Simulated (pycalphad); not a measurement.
All values are pycalphad results on the COST 507 light-alloy database (1999) (1 atm), not direct measurements. The data set is of 1999 and partly superseded.

Task: How does the equilibrium phase assembly of Al-8.92Si-0.48C (at.%) change on cooling from 1577 °C to 227 °C?

Result: 
```tsv
T (°C)	phases above	phases below
1243.2	AL4C3 + LIQUID	AL4C3 + AL8SIC7 + LIQUID
1239.7	AL4C3 + AL8SIC7 + LIQUID	AL8SIC7 + LIQUID
663.3	AL8SIC7 + LIQUID	AL4SIC4 + AL8SIC7 + LIQUID
657.3	AL4SIC4 + AL8SIC7 + LIQUID	AL4SIC4 + LIQUID
601.1	AL4SIC4 + LIQUID	AL4SIC4 + FCC_A1 + LIQUID
577.0	AL4SIC4 + FCC_A1 + LIQUID	AL4SIC4 + DIAMOND_A4 + FCC_A1
425 ± 1	AL4SIC4 + DIAMOND_A4 + FCC_A1	AL8SIC7 + DIAMOND_A4 + FCC_A1
```
Changes were sought between steps of 50 K, so a narrower field can be missed. At the top of the range, 1577 °C, the alloy is not yet fully liquid: it holds LIQUID + AL4C3.

Database names, with the compositions (at.%) that they take in these runs: AL4C3: Al 57 C 43 Si 0; AL8SIC7: Al 50 C 44 Si 6; AL4SIC4: Al 44 C 44 Si 11. FCC_A1 is fcc; DIAMOND_A4 is diamond (Si).
